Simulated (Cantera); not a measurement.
A closed system holds: 1 mol SiC, 0.14 mol CO2, a varied amount of H2, 0.02 mol H2O, at 13.3 mbar.

Method: chemical equilibrium by Gibbs-energy minimisation in Cantera with the NASA 1993 tables (ideal gas, pure condensed phases). Candidate condensed phases: C, C6H6, C7H8, C8H18, H2O, Si, SiC, SiO2; 123 gas species. Mutual solubility and eutectic melting of coexisting phases are not modelled. The tables hold silica as quartz up to 1696 K and as liquid above; real silica turns to tridymite and cristobalite and melts near 1996 K. Kinetics and transport are ignored.

Stable condensed phases, one row left out:

```
T in K \ n(H2) in mol
         2.2 5.6  14  35  86 210 530
   1773    A   A   A   A   A   A   A
   1748    A   A   A   A   A   A   A
   1723    A   A   A   A   A   A   A
   1698    A   A   A   A   A   A   A
   1673    A   A   A   A   A   A   A
   1648    A   A   A   A   A   A   A
   1623    A   A   A   A   A   A   A
   1598    A   A   A   A   A   A   A
   1573    A   A   A   A   A   A   A
   1523    B   A   A   A   A   A   A
   1498    B   B   A   A   A   A   A
```

A: SiC; B: SiC + SiO2.

**Question.** Give the row for 1548 K.

**Answer.** 2.2: SiC + SiO2; 5.6: SiC; 14: SiC; 35: SiC; 86: SiC; 210: SiC; 530: SiC.
